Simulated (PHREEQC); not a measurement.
**Reverse-osmosis permeate: an equilibrium model**

A made-up water analysis in mmol/kgw, 20 °C, pH 6.29, pe 10.7:

```csv
constituent,mmol/kgw
Na,0.0693
K,0.0945
Ca,0.27
Mg,0.0432
Cl,0.492
S(6),0.117
Alkalinity (meq/kgw),0.0749
Ba,0.0154
Sr,0.00711
N(5),0.000192
Pb,0.00446
```

Valence states are taken as typed.

Model: ion-association model, phreeqc.dat, run in PHREEQC.

Precipitation was switched off in this run.

Question: Estimate the charge-balance error.

Answer: charge-balance error 2.6 %.

Question: In which forms is Sr present?

Answer: Sr+2 98 %, SrSO4 1.5 % of the Sr.

The solution is supersaturated, for example in Barite, so a real one may precipitate; this is no full list.
